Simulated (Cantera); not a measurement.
# Dilute partial oxidation

An isothermal, constant-pressure homogeneous reactor starts with C2H4 : O2 : N2 = 0.0098 : 0.017 : 1 (molar parts), equivalence ratio 1.7, at 1575 K and 4.93 atm.

Detailed kinetics in Cantera: GRI-Mech 3.0 (53 species, 325 reactions). GRI-Mech 3.0 was tuned for natural gas; its chemistry of ethylene as a main component is partial and can be far from experiment.

| t (s) | x C2H4 | x O2 | x O | x HCN | x C2H |
|---|---|---|---|---|---|
| 9.00e-6 | 0.00953 | 0.0166 | 1.43e-7 | <1e-12 | 7.53e-12 |
| 2.88e-5 | 0.00379 | 0.0115 | 4.92e-5 | 1.04e-6 | 1.02e-6 |
| 9.19e-5 | 0.000182 | 0.00330 | 1.19e-5 | 7.63e-6 | 1.91e-7 |
| 0.000294 | 3.63e-5 | 0.00110 | 1.62e-6 | 1.07e-5 | 2.01e-8 |
| 0.000939 | 1.99e-5 | 0.000459 | 2.70e-7 | 1.10e-5 | 4.52e-9 |
| 0.00300 | 9.09e-6 | 0.000175 | 4.28e-8 | 1.10e-5 | 1.42e-9 |
| 0.00959 | 3.56e-6 | 5.45e-5 | 5.59e-9 | 1.10e-5 | 5.14e-10 |
| 0.0306 | 2.08e-6 | 1.01e-5 | 5.72e-10 | 1.10e-5 | 2.59e-10 |
| 0.0979 | 1.97e-6 | 2.11e-7 | 2.02e-11 | 1.10e-5 | 2.09e-10 |
| 0.313 | 2.04e-6 | 6.15e-12 | 9.17e-12 | 1.09e-5 | 1.97e-10 |
| 1.00 | 1.91e-6 | 4.79e-12 | 8.88e-12 | 1.02e-5 | 1.78e-10 |
x: mole fraction; the columns are a selection and need not sum to one.

Equilibrium at this temperature and pressure: C2H4 <1e-12, O2 4.44e-12, O 1.02e-11, HCN 1.76e-8, C2H <1e-12 (gas phase only).
